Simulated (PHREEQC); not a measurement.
0.064 g of hydrous ferric oxide (600 m²/g; 0.2 weak and 0.005 strong sites per Fe, Dzombak-Morel constants, diffuse double layer) in 1 kg of water with 0.001 mol/kgw of an inert sodium salt and 0.0005 mmol/kgw Ag2SO4, at 25 °C; the pH is set by adding NaOH or the inert anion's acid. Oxygen is held at 0.21 atm. The system is closed to CO2. Precipitation was switched off in this run.

Base run: PHREEQC, ion-association model, wateq4f.dat. Each further column changes one thing. The table gives Ag sorbed (%).

| pH | base | no electrostatic term (-no_edl) | background salt from 0.001 to 0.0001 mol/kgw | oxide from 0.064 to 0.32 g/kgw | 5e-05 mol/kgw CdCl2 added |
|---|---|---|---|---|---|
| 3 | 0.0 | 0.0 | 0.0 | 0.0 | 0.0 |
| 4 | 0.0 | 0.0 | 0.0 | 0.2 | 0.0 |
| 5 | 0.5 | 0.0 | 0.5 | 2.4 | 0.4 |
| 6 | 4.8 | 0.3 | 4.9 | 20.1 | 2.3 |
| 7 | 31.9 | 17.7 | 32.4 | 71.1 | 1.2 |
| 8 | 80.1 | 79.9 | 80.4 | 96.0 | 3.5 |
| 9 | 97.4 | 95.7 | 97.5 | 99.6 | 17.8 |
| 10 | 99.7 | 97.4 | 99.7 | 100.0 | 66.2 |
| 11 | 100.0 | 97.4 | 100.0 | 100.0 | 93.8 |

The oxide is taken as insoluble; below pH 4 it would dissolve.
